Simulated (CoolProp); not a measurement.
The fluid at 462.8 K and 0.25 MPa expands adiabatically to 0.0456 MPa with isentropic efficiency 0.8. The same conditions are run with several fluids, on thermodynamics alone (safety and materials aside).

Model: reference Helmholtz-energy equation of state of each fluid (sulfur dioxide: Gao 2016; acetone: Lemmon 2006; R365MFC: Lemmon 2016; dimethyl ether: Wu 2011; CF4 (R14): Platzer 1990), in CoolProp. The equations of Platzer and Polt are older, rougher fits.

```
fluid           work (kJ/kg)  final temperature (K)  final density (kg/m³)
--------------  ------------  ---------------------  ---------------------
sulfur dioxide          69.4                  359.6                  0.981
acetone                 82.3                  411.0                  0.782
R365MFC                 33.5                  434.4                   1.88
dimethyl ether           104                  404.9                  0.626
CF4 (R14)               54.2                  398.8                   1.21
```
